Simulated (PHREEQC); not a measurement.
0.59 mol of Quartz (SiO2) reacts with 1 kg of water at 10 °C by the database's rate law, with 25 m² per mol, salt factor 1. Oxygen is held at 0.21 atm. CO2 is held at log p = -0.5 (atm). Nothing may precipitate in this run.

Model: ion-association model, phreeqc.dat, run in PHREEQC.

| time (s) | pH | dissolved Si (mol/kgw) | SI of Quartz |
|---|---|---|---|
| 312500 | 4.12 | 1.37e-8 | -3.65 |
| 937500 | 4.12 | 4.11e-8 | -3.17 |
| 1560000 | 4.12 | 6.84e-8 | -2.95 |
| 2190000 | 4.12 | 9.58e-8 | -2.81 |
| 2810000 | 4.12 | 1.23e-7 | -2.70 |
| 3120000 | 4.12 | 1.37e-7 | -2.65 |
| 3750000 | 4.12 | 1.64e-7 | -2.57 |
| 4380000 | 4.12 | 1.91e-7 | -2.50 |
| 5000000 | 4.12 | 2.19e-7 | -2.45 |

Away from 25 °C the constants follow the database's enthalpies or fits; those with neither stay at their 25 °C values.
